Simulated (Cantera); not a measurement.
Input: 1 mol SiH2Cl2, a varied amount of O3, 8.8 mol N2, at 6.50 Pa.

Method: chemical equilibrium by Gibbs-energy minimisation in Cantera with the NASA 1993 tables (ideal gas, pure condensed phases). Candidate condensed phases: H2O, NH4Cl, Si, SiO2, Si2N2O, Si3N4; 47 gas species. N2 is the only nitrogen source here; it is nearly inert below about 1500 K, so the nitride shown seldom forms there in practice. Mutual solubility and eutectic melting of coexisting phases are not modelled. The tables' values for SiCl3 are old estimates. The tables hold silica as quartz up to 1696 K and as liquid above; real silica turns to tridymite and cristobalite and melts near 1996 K. The numbers say what is thermodynamically allowed, not how fast it happens.

Task: What condenses at these points (T in K, n(O3) in mol): (1575, 0.11); (975, 0.36); (1125, 0.11); (1575, 0.61); (1200, 1.4); (900, 1.4); (1350, 1.4); (1275, 0.11)?

Result: 
```tsv
T (K)	n(O3) in mol	condensed phases	Si condensed (%)
1575	0.11	gas only	0.0
975	0.36	SiO2 + Si2N2O	98.6
1125	0.11	Si2N2O + Si3N4	86.7
1575	0.61	SiO2	82.9
1200	1.4	SiO2	100.0
900	1.4	SiO2	100.0
1350	1.4	SiO2	100.0
1275	0.11	Si2N2O	66.0
```
